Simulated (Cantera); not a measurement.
Input (Python, Cantera) and output of one run.

```python
import numpy as np
import cantera as ct

gas_names = """
    O3 H2O
""".split()
cond_names = """
    LiOH(s) LiOH(L) Li(cr) Li(L)
""".split()


# ... load() reads the species with a 1 bar reference pressure and builds the phases ...
species = {s.name: s for s in load("nasa_gas.yaml", gas_names) + load("nasa_condensed.yaml", cond_names)}
# Each term lists the table entries of one substance; the one whose range holds T is used.
reactions = {
    '6 LiOH = O3(g) + 6 Li + 3 H2O(g)':
        [(-6, ['LiOH(s)', 'LiOH(L)']), (1, ['O3']), (6, ['Li(cr)', 'Li(L)']), (3, ['H2O'])],
}


def pick(names, T):
    return next(species[n] for n in names if species[n].thermo.min_temp <= T <= species[n].thermo.max_temp)


results = []
for label, terms in reactions.items():
    print(label)
    print("     T/K   dH/kJ  dS/(J/K)   dG/kJ   log10 K")
    for T in [975, 1075, 1175, 1275, 1375, 1475]:
        used = [(nu, pick(names, T)) for nu, names in terms]
        dH = sum(nu * s.thermo.h(T) for nu, s in used) / 1e6
        dS = sum(nu * s.thermo.s(T) for nu, s in used) / 1e3
        dG = dH - T * dS / 1e3
        logK = -dG * 1e6 / (ct.gas_constant * T * np.log(10))
        results.append((label, T, dH, dS, dG, logK, [s.name for _, s in used]))
        print(f"{T:8g} {dH:8.1f} {dS:8.1f} {dG:8.1f} {logK:8.2f}")
```

It prints:

```
6 LiOH = O3(g) + 6 Li + 3 H2O(g)
     T/K   dH/kJ  dS/(J/K)   dG/kJ   log10 K
     975   2152.9    500.6   1664.8   -89.19
    1075   2136.0    484.1   1615.6   -78.50
    1175   2119.5    469.4   1567.9   -69.70
    1275   2103.4    456.3   1521.6   -62.34
    1375   2087.8    444.5   1476.6   -56.09
    1475   2072.8    434.0   1432.7   -50.73
```

Cantera with NASA thermochemical tables; ideal gases at 1 bar, condensed phases pure. Condensed species are held in their standard states even where they would react or evaporate.
